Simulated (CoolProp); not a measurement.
A single-stage vapour-compression cycle with the fluid: evaporating at 212.15 K (dew point), condensing at 278.15 K (bubble point), superheat 8 K, subcooling 0 K, compressor efficiency 0.8, no pressure losses. The same conditions are run with several fluids, on thermodynamics alone (safety and materials aside).

Values from CoolProp's reference Helmholtz-energy equation of state of each fluid (R410A: Lemmon 2003; R1123: Akasaka 2020; ethane: Bücker 2006; R134a: Tillner-Roth 1994; C3F8 (R218): Lemmon 2006; dimethyl ether: Wu 2011). Blends and air are pseudo-pure fits.

```tsv
fluid	cooling COP	pressure ratio	discharge temperature (K)	refrigerating effect (kJ/kg)	volumetric capacity (kJ/m³)
R410A	___	15.5	358.3	___	475
R1123	1.80	12.2	___	140	667
ethane	1.62	7.38	337.0	265	1710
R134a	1.93	___	329.9	159	___
C3F8 (R218)	1.50	16.7	278.7	52.8	___
dimethyl ether	___	20.8	___	367	142
```

Q: Some entries are withheld; supply them.

A: 
- R410A, cooling COP: 1.87
- R410A, refrigerating effect (kJ/kg): 193
- R1123, discharge temperature (K): 330.1
- R134a, pressure ratio: 23.5
- R134a, volumetric capacity (kJ/m³): 134
- C3F8 (R218), volumetric capacity (kJ/m³): 161
- dimethyl ether, cooling COP: 1.99
- dimethyl ether, discharge temperature (K): 354.9
